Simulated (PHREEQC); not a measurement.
Part of a PHREEQC output (ion-association model, wateq4f.dat) (species under 1e-09 mol/kgw left out):

```
Initial solution 1.

-----------------------------Solution composition------------------------------

	Elements           Molality       Moles

	F                 1.200e-01   1.200e-01
	Tma               1.000e-01   1.000e-01

----------------------------Description of solution----------------------------

                                       pH  =   3.888      Charge balance
                                       pe  =   4.000
                        Activity of water  =   0.996
                 Ionic strength (mol/kgw)  =   1.002e-01
                       Mass of water (kg)  =   1.000e+00
                 Total alkalinity (eq/kg)  =  -2.000e-02
                       Temperature (°C)  =  25.00
                  Electrical balance (eq)  =  -9.451e-15
 Percent error, 100*(Cat-|An|)/(Cat+|An|)  =  -0.00
                               Iterations  =   9
                                  Total H  = 1.110324e+02
                                  Total O  = 5.550622e+01

----------------------------Distribution of species----------------------------

                                               Log       Log       Log    mole V
   Species          Molality    Activity  Molality  Activity     Gamma  cm³/mol

   H+              1.567e-04   1.294e-04    -3.805    -3.888    -0.083      0.00
   H2O             5.551e+01   9.964e-01     1.744    -0.002     0.000     18.07
F             1.200e-01
   F-              9.504e-02   7.237e-02    -1.022    -1.140    -0.118     (0)
   HF              1.372e-02   1.404e-02    -1.863    -1.853     0.010     (0)
   HF2-            5.120e-03   3.898e-03    -2.291    -2.409    -0.118     (0)
   H2F2            5.020e-04   5.137e-04    -3.299    -3.289     0.010     (0)
Tma           1.000e-01
   Tma+            1.000e-01   7.691e-02    -1.000    -1.114    -0.114     (0)

------------------------------Saturation indices-------------------------------

  Phase               SI** log IAP   log K(298 K,   1 atm)

  H2(g)           -15.78    -18.93   -3.15  H2
  H2O(g)           -1.51     -0.00    1.51  H2O
  O2(g)           -51.64    -54.53   -2.89  O2

**For a gas, SI = log10(fugacity). Fugacity = pressure * phi / 1 atm.
  For ideal gases, phi = 1.
```

What share of the F does its main species hold, and what mean charge does dissolved F carry?

F- holds 79 % of the F; over all its species the charge per F is -0.83.

No solid was allowed to form. (CH3)4N+ isn't in the database: it is added as a free cation with an ion size of 4 Å. Rows of some solids may be left out of the saturation table. The pe isn't typed and stays at its default of 4, so the indices of metals, sulfur and redox gases mean little.
